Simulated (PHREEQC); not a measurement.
Consider water at 20 °C with 0.56 mol/kgw HF, 0.002 mol/kgw (CH3)4NF, 0.00014 mol/kgw H2SiF6 and 0.83 mol/kgw H3PO4. Closed to the air; pH follows from the charge balance.

Model: ion-association model, phreeqc.dat, run in PHREEQC.

Precipitation was switched off in this run.

Order these F species by the share of F that they hold, largest first: HF, SiF6-2, F-, HF2-.

HF (94 %), HF2- (4.3 %), F- (1.1 %), SiF6-2 (0.15 %)

The pH is 1.08 and the ionic strength 0.103 mol/kgw. Species that the database lacks are ignored. (CH3)4N+ isn't in the database: it is added as a free cation with an ion size of 4 Å. SiF6-2 is the database's only silicon fluoride.
